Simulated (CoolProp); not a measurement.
A single-stage vapour-compression cycle with the fluid: evaporating at 281.15 K (dew point), condensing at 328.15 K (bubble point), superheat 2 K, subcooling 5 K, compressor efficiency 0.9, no pressure losses. The same conditions are run with several fluids, on thermodynamics alone (safety and materials aside).

Model: reference Helmholtz-energy equation of state of each fluid (n-pentane: Thol 2019; chloromethane (R40): Thol 2014; R236FA: Pan 2012; R115: Lemmon 2016; R407C: Lemmon 2003; R1234ze(Z): Akasaka 2019), in CoolProp. Blends and air are pseudo-pure fits.

| fluid | cooling COP | pressure ratio | discharge temperature (K) | refrigerating effect (kJ/kg) | volumetric capacity (kJ/m³) |
|---|---|---|---|---|---|
| n-pentane | 4.60 | 5.33 | 328.1 | 284 | 309 |
| chloromethane (R40) | 4.59 | 3.72 | 376.6 | 327 | 2580 |
| R236FA | 4.26 | 4.51 | 328.2 | 104 | 1050 |
| R115 | 3.59 | 3.29 | 328.1 | 58.5 | 2520 |
| R407C | 3.60 | 4.11 | 351.1 | 138 | 3510 |
| R1234ze(Z) | 4.60 | 4.76 | 334.4 | 164 | 787 |

The compression ends wet for: n-pentane; R236FA; R115.
